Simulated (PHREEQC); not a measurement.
**Acid mine or pickling water: an equilibrium model**

A made-up water analysis in mg/L, 20 °C, pH 3.28, pe 10.1: Na 46.8; K 2.45e-06; Ca 22.3; Mg 25.3; Cl 35.2; S(6) as SO4 246; Ba 0.893; O(0) (dissolved oxygen) 0.238.

Valence states are taken as typed.

Computed with PHREEQC (ion-association model, phreeqc.dat).

Each row changes one thing in this solution. No solid was allowed to form.

```json
[
 {"case": "as made", "ionic strength (mol/kgw)": "0.00892", "SO4-2 (mol/kgw)": "0.00220", "Mg+2 (mol/kgw)": "0.000858", "Ca+2 (mol/kgw)": "0.000473", "MgSO4 (mol/kgw)": "0.000183", "CaSO4 (mol/kgw)": "8.33e-5", "SI of Gypsum (CaSO4:2H2O)": "-1.73", "SI of Halite (NaCl)": "-7.35"},
 {"case": "Na from 46.8 to 140 mg/L", "ionic strength (mol/kgw)": "0.0110", "SO4-2 (mol/kgw)": "0.00219", "Mg+2 (mol/kgw)": "0.000869", "Ca+2 (mol/kgw)": "0.000478", "MgSO4 (mol/kgw)": "0.000172", "CaSO4 (mol/kgw)": "7.82e-5", "SI of Gypsum (CaSO4:2H2O)": "-1.76", "SI of Halite (NaCl)": "-6.88"},
 {"case": "all concentrations times 4 at the same typed pH", "ionic strength (mol/kgw)": "(withheld)", "SO4-2 (mol/kgw)": "0.00793", "Mg+2 (mol/kgw)": "0.00284", "Ca+2 (mol/kgw)": "0.00161", "MgSO4 (mol/kgw)": "0.00132", "CaSO4 (mol/kgw)": "(withheld)", "SI of Gypsum (CaSO4:2H2O)": "-0.86", "SI of Halite (NaCl)": "-6.21"},
 {"case": "Ca from 22.3 to 66.9 mg/L", "ionic strength (mol/kgw)": "0.0106", "SO4-2 (mol/kgw)": "0.00208", "Mg+2 (mol/kgw)": "0.000875", "Ca+2 (mol/kgw)": "0.00144", "MgSO4 (mol/kgw)": "0.000166", "CaSO4 (mol/kgw)": "0.000226", "SI of Gypsum (CaSO4:2H2O)": "-1.30", "SI of Halite (NaCl)": "-7.35"}
]
```

Problem. Some entries are withheld; supply them.

Solution. 
- all concentrations times 4 at the same typed pH, ionic strength (mol/kgw): 0.0313
- all concentrations times 4 at the same typed pH, CaSO4 (mol/kgw): 0.000612

Some of these states are supersaturated (in Barite, for instance).
